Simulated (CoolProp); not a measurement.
A single-stage vapour-compression cycle with the fluid: evaporating at 224.15 K (dew point), condensing at 272.15 K (bubble point), superheat 2 K, subcooling 0 K, compressor efficiency 0.9, no pressure losses. The same conditions are run with several fluids, on thermodynamics alone (safety and materials aside).

The numbers come from the reference Helmholtz-energy equation of state of each fluid (isobutane: Bücker 2006; R410A: Lemmon 2003; R1234ze(E): Thol 2016; R404A: Lemmon 2003; propylene: Lemmon 2013; ammonia: Gao 2020) in CoolProp. Blends and air are pseudo-pure fits.

Q: Rank isobutane, R410A, R1234ze(E), R404A, propylene, ammonia by cooling COP, highest first.

A: isobutane (3.51), propylene (3.46), R1234ze(E) (3.43), R410A (3.38), ammonia (3.34), R404A (3.26)

```
fluid       pressure ratio  discharge temperature (K)  refrigerating effect (kJ/kg)  volumetric capacity (kJ/m³)
----------  --------------  -------------------------  ----------------------------  ---------------------------
isobutane             8.53                      286.5                           295                          164
R410A                 6.80                      313.6                           204                          941
R1234ze(E)            9.40                      285.6                           152                          208
R404A                 6.94                      290.3                           141                          650
propylene             5.96                      302.0                           333                          732
ammonia               9.56                      397.2                          1200                          478
```
